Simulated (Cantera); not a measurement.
SiC + H2 + Si (sublimation and decomposition of ceramics)

A closed system holds: 1 mol SiC, 0.06 mol H2, 0.047 mol Si.

Equilibrium computed with Cantera from the NASA thermochemical tables; the gas is ideal and each condensed phase is pure. Candidate condensed phases: C, C6H6, C7H8, C8H18, Si, SiC; 87 gas species. Mutual solubility and eutectic melting of coexisting phases are not modelled. Kinetics and transport are ignored.

Question: Map the stable condensed phases over T = 1852, 1927, 2002, 2077, 2152, 2227, 2302, 2377, 2452, 2527, 2602 °C and P in Pa = 1, 7.2, 52, 370, 2700, 19000, 140000, 1000000.

Answer: 
```
T in °C \ P in Pa
               1     7.2      52     370    2700   19000  140000 1000000
   2602        A       A       A       B       B       C       C       C
   2527        A       A       A       B       B       C       C       C
   2452        A       A       B       B       D       C       C       C
   2377        A       B       B       B       D       C       C       C
   2302        A       B       B       B       C       C       C       C
   2227        B       B       B       D       C       C       C       C
   2152        B       B       B       D       C       C       C       C
   2077        B       B       E       D       C       C       C       C
   2002        B       B       D       C       C       C       C       C
   1927        B       E       D       C       C       C       C       C
   1852        B       D       C       C       C       C       C       C
```
A: gas only; B: C; C: Si + SiC; D: SiC; E: C + SiC.
